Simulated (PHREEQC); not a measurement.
NH3 is added in steps, without added water, to 1 kg of water holding 1.1 mmol/kgw HF, 12 mmol/kgw NH4F, 3.8 mmol/kgw (NH4)2SiF6 and 19 mmol/kgw H2SO4, at 25 °C. Oxygen is held at 0.21 atm. The system is closed to CO2. No solid was allowed to form.

Base run: PHREEQC, ion-association model, wateq4f.dat. Each further column changes one thing. The table gives H4SiO4 (mol/kgw).

```
NH3 added (mol)     base  all activity coefficients set to 1  Davies equation for every ion  database phreeqc.dat  metal-ligand complexes left out
---------------  -------  ----------------------------------  -----------------------------  --------------------  -------------------------------
0                1.16e-6                             2.61e-6                        1.08e-6                     ?                          1.16e-6
0.01             5.05e-7                             1.04e-6                        4.72e-7               3.69e-7                          5.05e-7
0.025            1.06e-7                             1.74e-7                        1.01e-7               8.74e-8                          1.06e-7
0.035            7.14e-7                                   ?                              ?               6.71e-7                          7.14e-7
0.05             0.00277                             0.00278                        0.00277               0.00277                          0.00277
0.06             0.00367                             0.00370                        0.00368               0.00367                          0.00367
0.075            0.00338                             0.00345                        0.00338               0.00336                          0.00338
0.085            0.00321                                   ?                        0.00321               0.00318                          0.00321
0.1              0.00298                             0.00311                        0.00299               0.00295                          0.00298
0.11             0.00285                             0.00299                        0.00286               0.00281                          0.00285
0.125            0.00267                             0.00283                        0.00268               0.00262                          0.00267
0.135            0.00256                                   ?                        0.00257               0.00251                          0.00256
0.15             0.00242                             0.00260                        0.00243               0.00237                          0.00242
0.16             0.00233                             0.00252                        0.00234                     ?                          0.00233
```

**Question.** What belongs in the gaps?

**Answer.** 
- 0, database phreeqc.dat: 8.28e-7
- 0.035, all activity coefficients set to 1: 1.06e-6
- 0.035, Davies equation for every ion: 6.80e-7
- 0.085, all activity coefficients set to 1: 0.00331
- 0.135, all activity coefficients set to 1: 0.00273
- 0.16, database phreeqc.dat: 0.00228

In at least one series the solution becomes supersaturated in solids that the run did not let form, among them SiO2(a). SiF6-2 is the database's only silicon fluoride. phreeqc.dat and wateq4f.dat share most of their constants, so their agreement is no independent check.
